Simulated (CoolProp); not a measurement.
A simple Rankine cycle with CF3OCH3 (HFE-143m): condensing at 288.15 K, boiler at 1.16 MPa, turbine inlet 364.4 K, turbine efficiency 0.85, pump efficiency 0.6, no recuperator. Each further row changes one setting.

Computed with CoolProp (reference Helmholtz-energy equation of state, Akasaka 2012).

```csv
case,thermal efficiency (%),net work (kJ/kg),heat in (kJ/kg),turbine exit temperature (K),volume ratio over the turbine
as stated,8.2,___,254,333.4,___
turbine inlet 384.4 K,8.2,22.7,277,353.9,2.70
condensing temperature 280.15 K,9.9,___,___,___,3.51
boiler pressure 0.812 MPa,5.5,___,___,345.2,1.89
turbine efficiency 0.75,7.2,18.3,254,335.9,2.76
```

**Question.** Complete the blanks.

**Answer.** 
- as stated, net work (kJ/kg): 20.9
- as stated, volume ratio over the turbine: 2.73
- condensing temperature 280.15 K, net work (kJ/kg): 26.4
- condensing temperature 280.15 K, heat in (kJ/kg): 265
- condensing temperature 280.15 K, turbine exit temperature (K): 326.2
- boiler pressure 0.812 MPa, net work (kJ/kg): 14.3
- boiler pressure 0.812 MPa, heat in (kJ/kg): 260
